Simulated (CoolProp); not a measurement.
A single-stage vapour-compression cycle with the fluid: evaporating at 315.15 K (dew point), condensing at 339.15 K (bubble point), superheat 5 K, subcooling 0 K, compressor efficiency 0.75, no pressure losses. The same conditions are run with several fluids, on thermodynamics alone (safety and materials aside).

Values from CoolProp's reference Helmholtz-energy equation of state of each fluid (R245fa: Akasaka 2015; R123: Younglove 1994; cyclopentane: Gedanitz 2015; fluoroethane (R161): Wu 2012; diethyl ether: Thol 2014; R1132(E): Akasaka 2024).

| fluid | cooling COP | pressure ratio | discharge temperature (K) | refrigerating effect (kJ/kg) | volumetric capacity (kJ/m³) |
|---|---|---|---|---|---|
| R245fa | 8.71 | 2.04 | 343.9 | 152 | 2220 |
| R123 | 8.94 | 2.05 | 346.1 | 142 | 1430 |
| cyclopentane | 9.18 | 2.15 | 350.2 | 354 | (withheld) |
| fluoroethane (R161) | 7.99 | (withheld) | 355.2 | 255 | 8350 |
| diethyl ether | 8.90 | 2.10 | 342.8 | (withheld) | 1160 |
| R1132(E) | 6.47 | 1.69 | 356.2 | 133 | (withheld) |

Question: Complete the blanks.

Answer: 
- cyclopentane, volumetric capacity (kJ/m³): 761
- fluoroethane (R161), pressure ratio: 1.72
- diethyl ether, refrigerating effect (kJ/kg): 302
- R1132(E), volumetric capacity (kJ/m³): 11300
